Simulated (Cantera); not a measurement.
Standard-state values (1 bar) from the NASA 1993 polynomials, evaluated with Cantera. Values are per mole of reaction as written; species without (g) are pure solids or liquids, kept so even where they would boil at 1 bar. TiC, TiO: taken at fixed stoichiometry.

3 TiO2 + TiC → 4 TiO(g) + CO2(g)

| T (K) | ΔH° (kJ) | ΔS° (J/K) | ΔG° (kJ) | log10 K | condensed phases |
|---|---|---|---|---|---|
| 300 | 2842.4 | 972.3 | 2550.7 | -444.11 | TiO2(rutile), TiC(s) |
| 1900 | ? | ? | ? | ? | TiO2(rutile), TiC(s) |
| 1975 | 2725.2 | 850.0 | 1046.4 | -27.68 | TiO2(rutile), TiC(s) |
| 2050 | 2719.2 | 847.0 | 982.8 | -25.04 | TiO2(rutile), TiC(s) |
| 2125 | ? | ? | ? | ? | TiO2(rutile), TiC(s) |
| 2200 | 2501.6 | 744.9 | 862.8 | -20.49 | TiO2(l), TiC(s) |
| 2275 | ? | ? | ? | ? | TiO2(l), TiC(s) |
| 2350 | ? | ? | ? | ? | TiO2(l), TiC(s) |
| 2425 | 2468.8 | 730.7 | 696.9 | -15.01 | TiO2(l), TiC(s) |
| 2500 | 2457.8 | 726.2 | 642.2 | -13.42 | TiO2(l), TiC(s) |
| 2575 | 2446.8 | 721.9 | 587.9 | -11.93 | TiO2(l), TiC(s) |

Task: What belongs in the gaps?

Result: 
- 1900, ΔH° (kJ): 2731.2
- 1900, ΔS° (J/K): 853.1
- 1900, ΔG° (kJ): 1110.3
- 1900, log10 K: -30.52
- 2125, ΔH° (kJ): 2713.1
- 2125, ΔS° (J/K): 844.1
- 2125, ΔG° (kJ): 919.4
- 2125, log10 K: -22.60
- 2275, ΔH° (kJ): 2490.7
- 2275, ΔS° (J/K): 740.0
- 2275, ΔG° (kJ): 807.2
- 2275, log10 K: -18.53
- 2350, ΔH° (kJ): 2479.7
- 2350, ΔS° (J/K): 735.3
- 2350, ΔG° (kJ): 751.8
- 2350, log10 K: -16.71
